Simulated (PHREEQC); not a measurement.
Part of a PHREEQC output (ion-association model, phreeqc.dat) (species under 1e-09 mol/kgw left out):

```
Initial solution 1.

-----------------------------Solution composition------------------------------

	Elements           Molality       Moles

	Cl                8.300e-03   8.300e-03
	K                 9.800e-05   9.800e-05
	N(-3)             8.300e-03   8.300e-03
	P                 4.900e-05   4.900e-05

----------------------------Description of solution----------------------------

                                       pH  =   6.859      Charge balance
                                       pe  =   4.000
    Specific Conductance (µS/cm,  25°C)  = 1177
                        Density (g/cm³)  =   0.99719
                               Volume (L)  =   1.00327
                        Activity of water  =   1.000
                 Ionic strength (mol/kgw)  =   8.386e-03
                       Mass of water (kg)  =   1.000e+00
                 Total alkalinity (eq/kg)  =   4.900e-05
                       Temperature (°C)  =  25.00
                  Electrical balance (eq)  =   6.316e-19
 Percent error, 100*(Cat-|An|)/(Cat+|An|)  =   0.00
                               Iterations  =   7
                                  Total H  = 1.110457e+02
                                  Total O  = 5.550641e+01

----------------------------Distribution of species----------------------------

                                               Log       Log       Log    mole V
   Species          Molality    Activity  Molality  Activity     Gamma  cm³/mol

   H+              1.504e-07   1.382e-07    -6.823    -6.859    -0.037      0.00
   OH-             8.068e-08   7.320e-08    -7.093    -7.135    -0.042     -4.04
   H2O             5.551e+01   9.997e-01     1.744    -0.000     0.000     18.07
Cl            8.300e-03
   Cl-             8.300e-03   7.536e-03    -2.081    -2.123    -0.042     18.13
K             9.800e-05
   K+              9.800e-05   8.894e-05    -4.009    -4.051    -0.042      9.06
   KHPO4-          2.393e-09   2.181e-09    -8.621    -8.661    -0.040     38.18
N(-3)         8.300e-03
   NH4+            8.269e-03   7.482e-03    -2.083    -2.126    -0.043     18.01
   NH3             3.079e-05   3.085e-05    -4.512    -4.511     0.001     24.42
P             4.900e-05
   H2PO4-          3.072e-05   2.800e-05    -4.513    -4.553    -0.040     33.27
   HPO4-2          1.828e-05   1.258e-05    -4.738    -4.900    -0.162      6.94
   KHPO4-          2.393e-09   2.181e-09    -8.621    -8.661    -0.040     38.18

------------------------------Saturation indices-------------------------------

  Phase               SI** log IAP   log K(298 K,   1 atm)

  H2(g)           -21.77    -24.87   -3.10  H2
  H2O(g)           -1.50     -0.00    1.50  H2O
  NH3(g)           -6.31     -4.51    1.80  NH3
  O2(g)           -39.75    -42.64   -2.89  O2
  Sylvite          -7.07     -6.17    0.90  KCl

**For a gas, SI = log10(fugacity). Fugacity = pressure * phi / 1 atm.
  For ideal gases, phi = 1.
```

**Question.** What share of the P does its main species hold, and what mean charge does dissolved P carry?

**Answer.** H2PO4- holds 63 % of the P; over all its species the charge per P is -1.37.

Precipitation was switched off in this run. Rows of some solids may be left out of the saturation table. The pe isn't typed and stays at its default of 4, so the indices of metals, sulfur and redox gases mean little.
